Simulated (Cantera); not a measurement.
A Cantera script and what it prints.

```python
import numpy as np
import cantera as ct

gas_names = """
    O
""".split()
cond_names = """
    V2O3(s) V2O3(L) VO(s) VO(L)
""".split()


# ... load() reads the species with a 1 bar reference pressure and builds the phases ...
species = {s.name: s for s in load("nasa_gas.yaml", gas_names) + load("nasa_condensed.yaml", cond_names)}
# Each term lists the table entries of one substance; the one whose range holds T is used.
reactions = {
    'V2O3 = O(g) + 2 VO':
        [(-1, ['V2O3(s)', 'V2O3(L)']), (1, ['O']), (2, ['VO(s)', 'VO(L)'])],
}


def pick(names, T):
    return next(species[n] for n in names if species[n].thermo.min_temp <= T <= species[n].thermo.max_temp)


results = []
for label, terms in reactions.items():
    print(label)
    print("     T/K   dH/kJ  dS/(J/K)   dG/kJ   log10 K")
    for T in [2423, 2473, 2523, 2573, 2623, 2673, 2723, 2773, 2823]:
        used = [(nu, pick(names, T)) for nu, names in terms]
        dH = sum(nu * s.thermo.h(T) for nu, s in used) / 1e6
        dS = sum(nu * s.thermo.s(T) for nu, s in used) / 1e3
        dG = dH - T * dS / 1e3
        logK = -dG * 1e6 / (ct.gas_constant * T * np.log(10))
        results.append((label, T, dH, dS, dG, logK, [s.name for _, s in used]))
        print(f"{T:8g} {dH:8.1f} {dS:8.1f} {dG:8.1f} {logK:8.2f}")
```

It prints:

```
V2O3 = O(g) + 2 VO
     T/K   dH/kJ  dS/(J/K)   dG/kJ   log10 K
    2423    593.0    145.9    239.5    -5.16
    2473    592.4    145.7    232.2    -4.90
    2523    591.9    145.5    224.9    -4.66
    2573    591.4    145.3    217.7    -4.42
    2623    590.9    145.1    210.4    -4.19
    2673    590.3    144.9    203.2    -3.97
    2723    589.8    144.7    195.9    -3.76
    2773    589.3    144.5    188.7    -3.55
    2823    588.8    144.3    181.5    -3.36
```

Standard-state values (1 bar) from the NASA 1993 polynomials, evaluated with Cantera. VO: taken at fixed stoichiometry. Condensed species are held in their standard states even where they would react or evaporate.
